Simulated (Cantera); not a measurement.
A perfectly stirred reactor is fed with CH₄ : CO₂ : H₂ = 0.48 : 2.5 : 0.052 (molar parts), at 16.0 bar; it is held at 1300 K, and followed from long to short residence time.

Cantera simulation using GRI-Mech 3.0 (53 species, 325 reactions); the numbers are that mechanism's predictions, not measurements. The pressure lies above the range GRI-Mech 3.0 was tuned for (to about 10 atm).

x: mole fraction; the columns are a selection and need not sum to one.

```json
[
 {"τ (s)": "8.6", "x CH₄": "0.116", "x CO₂": "0.742", "x H₂": "0.0111", "x CH₂CO": "2.84e-6", "x CH₂O": "5.27e-7", "x C₂H₆": "0.000165", "x H₂O₂": "<1e-12"},
 {"τ (s)": "1.3", "x CH₄": "0.150", "x CO₂": "0.808", "x H₂": "0.0139", "x CH₂CO": "1.63e-7", "x CH₂O": "1.43e-7", "x C₂H₆": "0.000159", "x H₂O₂": "<1e-12"},
 {"τ (s)": "0.20", "x CH₄": "0.157", "x CO₂": "0.822", "x H₂": "0.0163", "x CH₂CO": "1.23e-8", "x CH₂O": "9.89e-8", "x C₂H₆": "?", "x H₂O₂": "<1e-12"},
 {"τ (s)": "0.030", "x CH₄": "0.158", "x CO₂": "0.824", "x H₂": "0.0170", "x CH₂CO": "6.22e-10", "x CH₂O": "5.79e-8", "x C₂H₆": "?", "x H₂O₂": "<1e-12"},
 {"τ (s)": "0.0045", "x CH₄": "0.158", "x CO₂": "0.825", "x H₂": "0.0171", "x CH₂CO": "1.62e-11", "x CH₂O": "1.52e-8", "x C₂H₆": "?", "x H₂O₂": "<1e-12"},
 {"τ (s)": "0.00069", "x CH₄": "0.158", "x CO₂": "0.825", "x H₂": "0.0171", "x CH₂CO": "<1e-12", "x CH₂O": "1.94e-9", "x C₂H₆": "?", "x H₂O₂": "<1e-12"},
 {"τ (s)": "0.00010", "x CH₄": "0.158", "x CO₂": "0.825", "x H₂": "0.0172", "x CH₂CO": "<1e-12", "x CH₂O": "4.98e-11", "x C₂H₆": "?", "x H₂O₂": "<1e-12"}
]
```

Task: Complete the blanks.

Result: 
- 0.20, x C₂H₆: 0.000124
- 0.030, x C₂H₆: 5.70e-5
- 0.0045, x C₂H₆: 1.13e-5
- 0.00069, x C₂H₆: 1.34e-6
- 0.00010, x C₂H₆: 3.36e-8
